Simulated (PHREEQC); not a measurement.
Solution (50 °C): 0.1 mol/kgw BaCl2, 0.0051 mol/kgw CO2 and 3.4e-05 mol/kgw MgSO4. Closed to the air; pH follows from the charge balance.

Equilibrium calculation in PHREEQC: ion-association model, wateq4f.dat.

Precipitation was switched off in this run.

**Question.** Order these S species by the share of S that they hold, largest first: SO4-2, BaSO4, HSO4-.

**Answer.** BaSO4 (73 %), SO4-2 (27 %), HSO4- (0.11 %)

The pH is 4.17 and the ionic strength 0.300 mol/kgw. Saturation is exceeded, for instance for Barite; the values hold only as long as no solid forms. Complexes and solids missing from the database can't appear. Constants without temperature data keep their 25 °C values here.
